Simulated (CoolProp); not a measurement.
A simple Rankine cycle with diethyl ether: condensing at 300.15 K, boiler at 2 MPa, turbine inlet 444.7 K, turbine efficiency 0.8, pump efficiency 0.8, no recuperator. Each further row changes one setting.

Computed with CoolProp (reference Helmholtz-energy equation of state, Thol 2014).

```csv
case,thermal efficiency (%),net work (kJ/kg),heat in (kJ/kg),turbine exit temperature (K),volume ratio over the turbine
as stated,17.1,100,584,366.7,29.5
turbine inlet 464.7 K,17.1,108,635,389.5,27.8
condensing temperature 292.15 K,18.2,110,602,361.2,39.8
boiler pressure 1.4 MPa,15.8,95.3,605,380.5,18.7
turbine efficiency 0.7,14.9,87.1,584,373.6,30.1
```
